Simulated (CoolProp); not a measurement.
CF3OCH3 (HFE-143m) at several states: Z from the reference equation and from simpler models built on Tc = 104.8 °C, pc = 3.645 MPa, ω = 0.289; each cubic takes its own stable root.

The numbers come from the reference Helmholtz-energy equation of state, Akasaka 2012 in CoolProp.

| T (°C) | p (MPa) | phase | reference |
|---|---|---|---|
| 39.15 | 7.2 | liquid | 0.2559 |
| -9.55 | 0.429 | liquid | 0.01634 |
| -5.35 | 0.0695 | gas | 0.9746 |

Q: How far does each simpler model (van der Waals, Redlich-Kwong) lie from the reference over these 3 states: mean and median of the absolute difference, and the worst?

A: 
- van der Waals: mean 1849.7 %, median 68.3 %, worst +5479.6 % at -9.55 °C and 0.429 MPa
- Redlich-Kwong: mean 16.1 %, median 23.1 %, worst +24.4 % at -9.55 °C and 0.429 MPa

At some of these states van der Waals gives the other phase, because its saturation line lies elsewhere.
